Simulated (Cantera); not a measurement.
A Cantera script and what it prints.

```python
import numpy as np
import cantera as ct

gas_names = """
    Mg H2O2 H2 H H2O
""".split()
cond_names = """
    MgO(s) MgO(L) MgO2H2(s) Mg(cr) Mg(L)
""".split()


# ... load() reads the species with a 1 bar reference pressure and builds the phases ...
species = {s.name: s for s in load("nasa_gas.yaml", gas_names) + load("nasa_condensed.yaml", cond_names)}
# Each term lists the table entries of one substance; the one whose range holds T is used.
reactions = {
    '2 Mg(g) + H2O2(g) = H2(g) + 2 MgO':
        [(-2, ['Mg']), (-1, ['H2O2']), (1, ['H2']), (2, ['MgO(s)', 'MgO(L)'])],
    '2 H(g) + Mg(OH)2 = Mg + 2 H2O(g)':
        [(-2, ['H']), (-1, ['MgO2H2(s)']), (1, ['Mg(cr)', 'Mg(L)']), (2, ['H2O'])],
}


def pick(names, T):
    return next(species[n] for n in names if species[n].thermo.min_temp <= T <= species[n].thermo.max_temp)


results = []
for label, terms in reactions.items():
    print(label)
    print("     T/K   dH/kJ  dS/(J/K)   dG/kJ   log10 K")
    for T in [350, 400, 450, 500, 550, 600, 650]:
        used = [(nu, pick(names, T)) for nu, names in terms]
        dH = sum(nu * s.thermo.h(T) for nu, s in used) / 1e6
        dS = sum(nu * s.thermo.s(T) for nu, s in used) / 1e3
        dG = dH - T * dS / 1e3
        logK = -dG * 1e6 / (ct.gas_constant * T * np.log(10))
        results.append((label, T, dH, dS, dG, logK, [s.name for _, s in used]))
        print(f"{T:8g} {dH:8.1f} {dS:8.1f} {dG:8.1f} {logK:8.2f}")
```

Output:

```
2 Mg(g) + H2O2(g) = H2(g) + 2 MgO
     T/K   dH/kJ  dS/(J/K)   dG/kJ   log10 K
     350  -1359.3   -343.8  -1238.9   184.90
     400  -1358.0   -340.5  -1221.8   159.55
     450  -1356.7   -337.3  -1204.9   139.86
     500  -1355.2   -334.3  -1188.1   124.12
     550  -1353.8   -331.5  -1171.5   111.25
     600  -1352.3   -329.0  -1154.9   100.54
     650  -1350.9   -326.7  -1138.6    91.49
2 H(g) + Mg(OH)2 = Mg + 2 H2O(g)
     T/K   dH/kJ  dS/(J/K)   dG/kJ   log10 K
     350      3.5    112.7    -36.0     5.37
     400      1.7    107.8    -41.5     5.42
     450     -0.3    103.1    -46.7     5.43
     500     -2.5     98.6    -51.8     5.41
     550     -4.7     94.4    -56.6     5.38
     600     -6.9     90.5    -61.2     5.33
     650     -9.2     86.9    -65.7     5.28
```

Source: NASA polynomial tables (part measured, part estimated), evaluated in Cantera. Condensed species are held in their standard states even where they would react or evaporate.
